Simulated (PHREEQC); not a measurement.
Solution (20 °C): 0.0014 mol Pb(NO3)2, 4.6e-05 mol CaCl2, 0.00051 mol H2SO4 and 0.00013 mol NaCl per kg of water. Closed to the air; pH follows from the charge balance.

Computed with PHREEQC (ion-association model, phreeqc.dat).

**Question.** Give the saturation index SI = log(IAP/K) of Anglesite (PbSO4), Pb(OH)2 (Pb(OH)2), Gypsum (CaSO4:2H2O), before anything precipitates. Which could form?

**Answer.** Anglesite +1.19; Pb(OH)2 -5.31; Gypsum -3.49. Supersaturated: Anglesite. (pH 3.03.)

A positive SI says that a solid can form, not how fast.
